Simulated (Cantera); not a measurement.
A closed system holds: 1 mol CH3OH, 0.024 mol NH3, 0.065 mol H2S, held at 0.310 bar.

Cantera equilibrium calculation (NASA polynomials, part measured and part estimated; ideal gas, pure solids and liquids). Candidate condensed phases: C, C6H6, C7H8, C8H18, H2O, H2SO4, S; 150 gas species. Gases not in the tables: S3 to S7. Equilibrium is a limit: real reactors are often held back by kinetics, nucleation or transport.

x: gas mole fraction; n: condensed amount in mol.

```csv
T (°C),x H2,x CO,x H,x H2S,n C(graphite)
925,0.651,0.319,2.76e-7,0.0206,0.000537
1125,0.654,0.320,6.87e-6,0.0199,0
1325,0.655,0.320,7.74e-5,0.0185,0
1525,0.656,0.320,0.000512,0.0154,0
1725,0.657,0.319,___,___,0
1925,0.653,0.317,0.00808,0.00750,0
2125,0.642,0.314,___,___,0
2325,0.616,0.308,0.0537,0.00268,0
2525,0.569,0.299,0.110,0.00139,0
```

Question: Complete the blanks.

Answer: 
- 1725, x H: 0.00233
- 1725, x H2S: 0.0113
- 2125, x H: 0.0227
- 2125, x H2S: 0.00466
